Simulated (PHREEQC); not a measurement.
Predominance of Al at 25 °C: total Al 2e-05 mol/kgw, C(4) 0.0017, in an inert sodium salt; pH is set by adding NaOH or an inert acid, and the ionic strength runs from 0.11 to 0.26 mol/kgw over the map. No CO2 enters from the air. The second axis is log10 of total F in mol/kgw; Al is present as Al, under 0.21 atm of O2. The run lets Gibbsite precipitate or redissolve, and no other solid.  Each point names the form that holds most of the Al.

Model: ion-association model, wateq4f.dat, run in PHREEQC.

```
log total F | pH from 1 to 13 in steps of 0.75
  -2.6 | EEDDDDDDDAAABBBBB
  -3.1 | EEDDDDDDAAAABBBBB
  -3.6 | FEEEDDDAAAAABBBBB
  -4.1 | FFEEEEEAAAAABBBBB
  -4.6 | CFFFFFAAAAAABBBBB
  -5.1 | CCCCCAAAAAAABBBBB
  -5.6 | CCCCCAAAAAAABBBBB
  -6.1 | CCCCCAAAAAAABBBBB
  -6.6 | CCCCCAAAAAAABBBBB
  -7.1 | CCCCCAAAAAAABBBBB
  -7.6 | CCCCCAAAAAAABBBBB
  -8.1 | CCCCCAAAAAAABBBBB
  -8.6 | CCCCCAAAAAAABBBBB
```

Key: A = Gibbsite (solid), B = Al(OH)4-, C = Al+3, D = AlF3 (aq), E = AlF2+, F = AlF+2.

Phases and species missing from the database can't appear, and slow reactions may keep a real system off this map. Fluoro complexes past AlF4- and FeF3 are missing from the database.
